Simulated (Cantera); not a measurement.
**Premixed flame**

A freely propagating, adiabatic, planar premixed flame of 6.04 % C2H4, 19.7 % O2, 74.3 % N2, equivalence ratio 0.92, unburnt at 650 K and 3.00 bar; mixture-averaged transport, grid criteria slope 0.08 and curve 0.16, no radiation.

Model: GRI-Mech 3.0 (53 species, 325 reactions), integrated in Cantera. GRI-Mech 3.0 was tuned for natural gas; its chemistry of ethylene as a main component is partial and can be far from experiment. Burning velocities carry a grid error of a few per cent, more on coarse grids.

```csv
z (mm),T (K),u (m/s),x C2H4,x O2,x CH2,x CO,x CH2O,x CH2CO
-0.262,650,2.42,0.0604,0.197,<1e-8,6.66e-7,3.64e-8,<1e-8
-0.175,650,2.42,0.0603,0.197,<1e-8,1.20e-5,8.40e-7,5.68e-8
-0.131,652,2.43,0.0602,0.196,<1e-8,8.78e-5,7.42e-6,6.40e-7
-0.0874,664,2.48,0.0598,0.195,<1e-8,0.000641,6.22e-5,7.53e-6
-0.0437,862,3.26,0.0525,0.178,3.46e-7,0.0108,0.00107,0.000383
-0.0219,1259,4.83,0.0330,0.141,1.31e-5,0.0354,0.00190,0.00221
0,1684,6.57,0.00963,0.0967,6.40e-5,0.0658,0.000890,0.00305
0.0219,1920,7.54,0.000951,0.0666,5.46e-5,0.0772,0.000216,0.00104
0.0437,2004,7.86,3.67e-5,0.0522,8.03e-6,0.0709,2.67e-5,0.000143
0.0874,2081,8.11,3.25e-8,0.0419,4.95e-8,0.0553,1.71e-7,1.28e-6
0.175,2179,8.41,<1e-8,0.0358,<1e-8,0.0423,<1e-8,<1e-8
0.350,2288,8.77,<1e-8,0.0316,<1e-8,0.0346,<1e-8,<1e-8
0.699,2389,9.09,<1e-8,0.0279,<1e-8,0.0280,<1e-8,<1e-8
```
x: mole fraction of selected species; z is measured from the peak of heat release.

The laminar burning velocity comes out as 242 cm/s. The thermal thickness is 0.0874 mm and the peak x(CH2) is 7.64e-5. The peak x(CO) is 0.0772, the peak x(CH2O) comes out as 0.00192 and the peak x(CH2CO) is 0.00328.
